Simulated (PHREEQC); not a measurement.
Part of a PHREEQC output (ion-association model, wateq4f.dat) (species under 1e-09 mol/kgw left out):

```
Initial solution 1.

-----------------------------Solution composition------------------------------

	Elements           Molality       Moles

	F                 2.530e-03   2.530e-03
	Tma               1.300e-04   1.300e-04

----------------------------Description of solution----------------------------

                                       pH  =   3.036      Charge balance
                                       pe  =   4.000
                        Activity of water  =   1.000
                 Ionic strength (mol/kgw)  =   1.083e-03
                       Mass of water (kg)  =   1.000e+00
                 Total alkalinity (eq/kg)  =  -2.400e-03
                       Temperature (°C)  =  25.00
                  Electrical balance (eq)  =  -1.738e-16
 Percent error, 100*(Cat-|An|)/(Cat+|An|)  =  -0.00
                               Iterations  =   7
                                  Total H  = 1.110148e+02
                                  Total O  = 5.550622e+01

----------------------------Distribution of species----------------------------

                                               Log       Log       Log    mole V
   Species          Molality    Activity  Molality  Activity     Gamma  cm³/mol

   H+              9.527e-04   9.198e-04    -3.021    -3.036    -0.015      0.00
   H2O             5.551e+01   9.999e-01     1.744    -0.000     0.000     18.07
F             2.530e-03
   HF              1.431e-03   1.431e-03    -2.844    -2.844     0.000     (0)
   F-              1.077e-03   1.037e-03    -2.968    -2.984    -0.016     (0)
   HF2-            5.913e-06   5.697e-06    -5.228    -5.244    -0.016     (0)
   H2F2            5.335e-06   5.337e-06    -5.273    -5.273     0.000     (0)
Tma           1.300e-04
   Tma+            1.300e-04   1.253e-04    -3.886    -3.902    -0.016     (0)

------------------------------Saturation indices-------------------------------

  Phase               SI** log IAP   log K(298 K,   1 atm)

  H2(g)           -14.07    -17.22   -3.15  H2
  H2O(g)           -1.51     -0.00    1.51  H2O
  O2(g)           -55.04    -57.93   -2.89  O2

**For a gas, SI = log10(fugacity). Fugacity = pressure * phi / 1 atm.
  For ideal gases, phi = 1.
```

**Question.** What share of the F does its main species hold, and what mean charge does dissolved F carry?

**Answer.** HF holds 57 % of the F; over all its species the charge per F is -0.43.

No solid was allowed to form. (CH3)4N+ isn't in the database: it is added as a free cation with an ion size of 4 Å. Rows of some solids may be left out of the saturation table. The pe isn't typed and stays at its default of 4, so the indices of metals, sulfur and redox gases mean little.
